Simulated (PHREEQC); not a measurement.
PHREEQC input (ion-association model, wateq4f.dat):

```
SOLUTION 1
  temp 20
  units mol/kgw
  pH 7 charge
  B 0.228
  F 0.912
  Cu(2) 0.039
  S(6) 7.2e-05
  Na 0.000144
END
```

Output (species under 1e-10 mol/kgw left out):

```
Initial solution 1.

-----------------------------Solution composition------------------------------

	Elements           Molality       Moles

	B                 2.280e-01   2.280e-01
	Cu(2)             3.900e-02   3.900e-02
	F                 9.120e-01   9.120e-01
	Na                1.440e-04   1.440e-04
	S(6)              7.200e-05   7.200e-05

----------------------------Description of solution----------------------------

                                       pH  =   0.936      Charge balance
                                       pe  =   4.000
                        Activity of water  =   0.993
                 Ionic strength (mol/kgw)  =   2.640e-01
                       Mass of water (kg)  =   1.000e+00
                 Total alkalinity (eq/kg)  =  -8.340e-01
                       Temperature (°C)  =  20.00
                  Electrical balance (eq)  =  -4.677e-14
 Percent error, 100*(Cat-|An|)/(Cat+|An|)  =  -0.00
                               Iterations  =  11
                                  Total H  = 1.111917e+02
                                  Total O  = 5.552114e+01

----------------------------Distribution of species----------------------------

                                               Log       Log       Log    mole V
   Species          Molality    Activity  Molality  Activity     Gamma  cm³/mol

   H+              1.469e-01   1.158e-01    -0.833    -0.936    -0.103      0.00
   H2O             5.551e+01   9.927e-01     1.744    -0.003     0.000     18.05
B             2.280e-01
   BF4-            2.202e-01   1.445e-01    -0.657    -0.840    -0.183     (0)
   BF3OH-          4.302e-03   2.823e-03    -2.366    -2.549    -0.183     (0)
   H3BO3           3.254e-03   3.458e-03    -2.488    -2.461     0.026     (0)
   BF2(OH)2-       2.864e-04   1.880e-04    -3.543    -3.726    -0.183     (0)
   BF(OH)3-        2.128e-07   1.396e-07    -6.672    -6.855    -0.183     (0)
Cu(2)         3.900e-02
   Cu+2            3.896e-02   1.185e-02    -1.409    -1.926    -0.517     (0)
   CuF+            2.980e-05   2.201e-05    -4.526    -4.657    -0.132     (0)
   CuSO4           7.842e-06   8.334e-06    -5.106    -5.079     0.026     (0)
   CuOH+           1.452e-09   1.016e-09    -8.838    -8.993    -0.155     (0)
F             9.120e-01
   BF4-            2.202e-01   1.445e-01    -0.657    -0.840    -0.183     (0)
   HF              1.599e-02   1.700e-02    -1.796    -1.770     0.026     (0)
   BF3OH-          4.302e-03   2.823e-03    -2.366    -2.549    -0.183     (0)
   H2F2            8.465e-04   8.995e-04    -3.072    -3.046     0.026     (0)
   BF2(OH)2-       2.864e-04   1.880e-04    -3.543    -3.726    -0.183     (0)
   F-              1.559e-04   1.070e-04    -3.807    -3.971    -0.163     (0)
   CuF+            2.980e-05   2.201e-05    -4.526    -4.657    -0.132     (0)
   HF2-            9.749e-06   6.690e-06    -5.011    -5.175    -0.163     (0)
   BF(OH)3-        2.128e-07   1.396e-07    -6.672    -6.855    -0.183     (0)
   NaF             6.106e-09   6.489e-09    -8.214    -8.188     0.026     (0)
Na            1.440e-04
   Na+             1.440e-04   1.054e-04    -3.842    -3.977    -0.135     (0)
   NaF             6.106e-09   6.489e-09    -8.214    -8.188     0.026     (0)
   NaSO4-          2.497e-09   1.825e-09    -8.603    -8.739    -0.136     (0)
S(6)          7.200e-05
   HSO4-           5.075e-05   3.611e-05    -4.295    -4.442    -0.148     (0)
   SO4-2           1.341e-05   3.569e-06    -4.873    -5.447    -0.575     (0)
   CuSO4           7.842e-06   8.334e-06    -5.106    -5.079     0.026     (0)
   NaSO4-          2.497e-09   1.825e-09    -8.603    -8.739    -0.136     (0)

------------------------------Saturation indices-------------------------------

  Phase               SI** log IAP   log K(293 K,   1 atm)

  Antlerite       -15.78     -7.49    8.29  Cu3(OH)4SO4
  Brochantite     -22.89     -7.55   15.34  Cu4(OH)6SO4
  Chalcanthite     -4.73     -7.39   -2.66  CuSO4:5H2O
  Cu(OH)2          -8.89     -0.06    8.83  Cu(OH)2
  CuF2             -9.41     -9.87   -0.45  CuF2
  CuF2:2H2O        -5.37     -9.87   -4.50  CuF2:2H2O
  CuOCuSO4        -19.41     -7.43   11.97  CuO:CuSO4
  CuSO4           -10.61     -7.37    3.24  CuSO4
  H2(g)            -9.87    -13.00   -3.13  H2
  H2O(g)           -1.64     -0.00    1.64  H2O
  Langite         -24.84     -7.56   17.29  Cu4(OH)6SO4:H2O
  Mirabilite      -12.08    -13.43   -1.35  Na2SO4:10H2O
  O2(g)           -65.17    -68.03   -2.85  O2
  Tenorite         -7.87     -0.06    7.81  CuO
  Thenardite      -13.23    -13.40   -0.17  Na2SO4

**For a gas, SI = log10(fugacity). Fugacity = pressure * phi / 1 atm.
  For ideal gases, phi = 1.
```

Precipitation was switched off in this run. Real BF4- forms and hydrolyses slowly; the run takes it at equilibrium. Rows of some solids may be left out of the saturation table. The pe isn't typed and stays at its default of 4, so the indices of metals, sulfur and redox gases mean little.
